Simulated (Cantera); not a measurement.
Input: 1 mol TEOS, a varied amount of H2O, 2.6 mol H2, at 1.00 mbar.

Cantera equilibrium calculation (NASA polynomials, part measured and part estimated; ideal gas, pure solids and liquids). Candidate condensed phases: C, C6H6, C7H8, C8H18, H2O, Si, SiC, SiO2; 123 gas species. The feed counts by its element totals alone. Mutual solubility and eutectic melting of coexisting phases are not modelled. The tables hold silica as quartz up to 1696 K and as liquid above; real silica turns to tridymite and cristobalite and melts near 1996 K. Rates play no part.

Stable condensed phases, one row left out:

```
T in K \ n(H2O) in mol
         0.94  1.5    2  2.5    3  3.5    4  4.5    5  5.5    6  6.5    7
   1400     A    A    A    A    A    B    C    C    C    C    D    D    D
   1350     A    A    A    A    A    C    C    C    C    C    D    D    D
   1250     E    F    F    F    F    F    F    F    F    F    D    D    D
   1200     F    F    F    F    F    F    F    F    F    F    D    D    D
   1150     F    F    F    F    F    F    F    F    F    F    D    D    D
   1100     F    F    F    F    F    F    F    F    F    F    D    D    D
   1050     F    F    F    F    F    F    F    F    F    F    D    D    D
   1000     F    F    F    F    F    F    F    F    F    F    F    D    D
    950     F    F    F    F    F    F    F    F    F    F    F    D    D
    900     F    F    F    F    F    F    F    F    F    F    F    D    D
    850     F    F    F    F    F    F    F    F    F    F    F    D    D
```

A: C + SiC; B: SiC; C: SiC + SiO2; D: SiO2; E: C + SiC + SiO2; F: C + SiO2.

Q: Give the row for 1300 K.

A: 0.94: C + SiC; 1.5: C + SiC; 2: C + SiC; 2.5: C + SiC; 3: C + SiC; 3.5: SiC + SiO2; 4: SiC + SiO2; 4.5: SiC + SiO2; 5: SiC + SiO2; 5.5: SiC + SiO2; 6: SiO2; 6.5: SiO2; 7: SiO2.
